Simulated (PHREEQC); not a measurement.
Part of a PHREEQC output (ion-association model, wateq4f.dat) (species under 1e-09 mol/kgw left out):

```
Initial solution 1.

-----------------------------Solution composition------------------------------

	Elements           Molality       Moles

	B                 1.400e-02   1.400e-02
	Cu(2)             1.700e-03   1.700e-03
	F                 5.600e-02   5.600e-02
	N(5)              3.400e-03   3.400e-03

----------------------------Description of solution----------------------------

                                       pH  =   1.940      Charge balance
                                       pe  =   4.000
                        Activity of water  =   0.999
                 Ionic strength (mol/kgw)  =   1.795e-02
                       Mass of water (kg)  =   1.000e+00
                 Total alkalinity (eq/kg)  =  -5.600e-02
                       Temperature (°C)  =  25.00
                  Electrical balance (eq)  =  -6.573e-13
 Percent error, 100*(Cat-|An|)/(Cat+|An|)  =  -0.00
                               Iterations  =  10
                                  Total H  = 1.110378e+02
                                  Total O  = 5.552211e+01

----------------------------Distribution of species----------------------------

                                               Log       Log       Log    mole V
   Species          Molality    Activity  Molality  Activity     Gamma  cm³/mol

   H+              1.287e-02   1.149e-02    -1.891    -1.940    -0.049      0.00
   H2O             5.551e+01   9.993e-01     1.744    -0.000     0.000     18.07
B             1.400e-02
   BF4-            1.163e-02   1.009e-02    -1.935    -1.996    -0.062     (0)
   H3BO3           1.594e-03   1.601e-03    -2.797    -2.796     0.002     (0)
   BF3OH-          6.462e-04   5.608e-04    -3.190    -3.251    -0.062     (0)
   BF2(OH)2-       1.334e-04   1.158e-04    -3.875    -3.936    -0.062     (0)
   BF(OH)3-        2.819e-07   2.447e-07    -6.550    -6.611    -0.062     (0)
Cu(2)         1.700e-03
   Cu+2            1.692e-03   1.028e-03    -2.772    -2.988    -0.216     (0)
   CuF+            8.203e-06   7.185e-06    -5.086    -5.144    -0.058     (0)
   CuOH+           1.022e-09   8.940e-10    -8.991    -9.049    -0.058     (0)
F             5.600e-02
   BF4-            1.163e-02   1.009e-02    -1.935    -1.996    -0.062     (0)
   HF              6.592e-03   6.619e-03    -2.181    -2.179     0.002     (0)
   BF3OH-          6.462e-04   5.608e-04    -3.190    -3.251    -0.062     (0)
   F-              4.401e-04   3.840e-04    -3.356    -3.416    -0.059     (0)
   BF2(OH)2-       1.334e-04   1.158e-04    -3.875    -3.936    -0.062     (0)
   H2F2            1.137e-04   1.142e-04    -3.944    -3.942     0.002     (0)
   HF2-            1.118e-05   9.753e-06    -4.952    -5.011    -0.059     (0)
   CuF+            8.203e-06   7.185e-06    -5.086    -5.144    -0.058     (0)
   BF(OH)3-        2.819e-07   2.447e-07    -6.550    -6.611    -0.062     (0)
N(5)          3.400e-03
   NO3-            3.400e-03   2.959e-03    -2.469    -2.529    -0.060     (0)

------------------------------Saturation indices-------------------------------

  Phase               SI** log IAP   log K(298 K,   1 atm)

  Cu(OH)2          -7.75      0.89    8.64  Cu(OH)2
  Cu2(OH)3NO3     -11.93     -2.69    9.24  Cu2(OH)3NO3
  CuF2             -9.20     -9.82   -0.62  CuF2
  CuF2:2H2O        -5.27     -9.82   -4.55  CuF2:2H2O
  H2(g)           -11.88    -15.03   -3.15  H2
  H2O(g)           -1.51     -0.00    1.51  H2O
  O2(g)           -59.43    -62.32   -2.89  O2
  Tenorite         -6.73      0.89    7.62  CuO

**For a gas, SI = log10(fugacity). Fugacity = pressure * phi / 1 atm.
  For ideal gases, phi = 1.
```

Q: What share of the F does its main species hold, and what mean charge does dissolved F carry?

A: BF4- holds 83 % of the F; over all its species the charge per F is -0.23.

Precipitation was switched off in this run. Complexes and solids missing from the database can't appear. Real BF4- forms and hydrolyses slowly; the run takes it at equilibrium. Rows of some solids may be left out of the saturation table. The pe isn't typed and stays at its default of 4, so the indices of metals, sulfur and redox gases mean little.
